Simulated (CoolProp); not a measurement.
A single-stage vapour-compression cycle with the fluid: evaporating at 228.15 K (dew point), condensing at 283.15 K (bubble point), superheat 0 K, subcooling 8 K, compressor efficiency 0.65, no pressure losses. The same conditions are run with several fluids, on thermodynamics alone (safety and materials aside).

Model: reference Helmholtz-energy equation of state of each fluid (dimethyl ether: Wu 2011; hydrogen chloride: Thol 2018; 1-butene: Lemmon 2005; fluoroethane (R161): Wu 2012; vinyl chloride: Thol 2022; R124: de Vries 1995), in CoolProp.

```
fluid                cooling COP  pressure ratio  discharge temperature (K)  refrigerating effect (kJ/kg)  volumetric capacity (kJ/m³)
-------------------  -----------  --------------  -------------------------  ----------------------------  ---------------------------
dimethyl ether              2.33            9.73                      348.7                           382                          363
hydrogen chloride           2.04            5.23                      420.2                           307                         4190
1-butene                    2.34            11.1                      328.2                           327                          163
fluoroethane (R161)         2.29            8.44                      355.0                           337                          623
vinyl chloride              2.32            10.7                      384.4                           311                          237
R124                        2.28            11.7                      315.6                           131                          191
```
